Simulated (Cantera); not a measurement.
Cantera with NASA thermochemical tables; ideal gases at 1 bar, condensed phases pure. Values are per mole of reaction as written; species without (g) are pure solids or liquids, kept so even where they would boil at 1 bar.

2 HI(g) + 2 Al2O(g) ⇌ I2(g) + 4 Al + H2O2(g), with ΔH° = 163.8 kJ and ΔS° = -309.4 J/K at 300 K.

Question: How far is the shortcut ΔG° ≈ ΔH°(300 K) − T·ΔS°(300 K) from the full temperature-dependent value at 1323, 1423, 1523, 1623, 1723, 1823, 1923, 2023, 2123 K?

Answer: 
```
T (K)  shortcut (kJ)  full (kJ)  difference (kJ)  difference in log10 K  condensed phases
-----  -------------  ---------  ---------------  ---------------------  ----------------
1323           573.1      532.1             40.9                  -1.62             Al(l)
1423           604.0      554.0             50.0                  -1.83             Al(l)
1523           634.9      575.7             59.3                  -2.03             Al(l)
1623           665.9      597.0             68.9                  -2.22             Al(l)
1723           696.8      618.1             78.7                  -2.39             Al(l)
1823           727.7      638.9             88.8                  -2.54             Al(l)
1923           758.7      659.5             99.1                  -2.69             Al(l)
2023           789.6      679.9            109.7                  -2.83             Al(l)
2123           820.5      700.1            120.5                  -2.96             Al(l)
```
The shortcut ignores heat capacities and the phase changes listed.
